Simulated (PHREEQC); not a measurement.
Synthetic water in mmol/kgw, 20 °C, pH 6.19, pe 12.4:

```csv
constituent,mmol/kgw
Na,0.00449
K,0.00149
Ca,0.00187
Mg,0.000831
Cl,0.0026
S(6),0.000809
Alkalinity (meq/kgw),0.00682
B,0.000141
O(0) (counted as O atoms),6.74e-05
Pb,1.58e-06
Sr,0.000196
Li,1.89e-06
```

Valence states are taken as typed.

Computed with PHREEQC (ion-association model, wateq4f.dat).

Each row changes one thing in this solution. No solid was allowed to form.

| case | CO2 (mol/kgw) | HCO3- (mol/kgw) | Pb+2 (mol/kgw) | CO3-2 (mol/kgw) | CaSO4 (mol/kgw) | CaHCO3+ (mol/kgw) | SI of Pb(OH)2 (Pb(OH)2) | SI of Celestite (SrSO4) |
|---|---|---|---|---|---|---|---|---|
| as made | 1.15e-5 | 7.46e-6 | 1.51e-9 | 4.93e-10 | 2.77e-10 | 1.60e-10 | -4.77 | -6.19 |
| Cl from 0.0026 to 0.0052 mmol/kgw | 1.15e-5 | 7.46e-6 | 1.51e-9 | 4.93e-10 | 2.77e-10 | 1.60e-10 | -4.77 | -6.19 |
| temperature from 20 to 85 °C at the same typed pH | 1.02e-5 | 6.99e-6 | 1.51e-9 | 8.18e-10 | 4.61e-10 | 2.50e-10 | -2.88 | -5.84 |
| all concentrations times 4 at the same typed pH | 4.31e-5 | 2.79e-5 | 5.83e-9 | 1.87e-9 | 4.28e-9 | 2.36e-9 | -4.19 | -5.01 |
| pH from 6.19 to 5.89 at the same alkalinity | 2.50e-5 | 8.11e-6 | 1.54e-9 | 2.69e-10 | 2.77e-10 | 1.74e-10 | -5.37 | -6.19 |

Constants without temperature data keep their 25 °C values here.
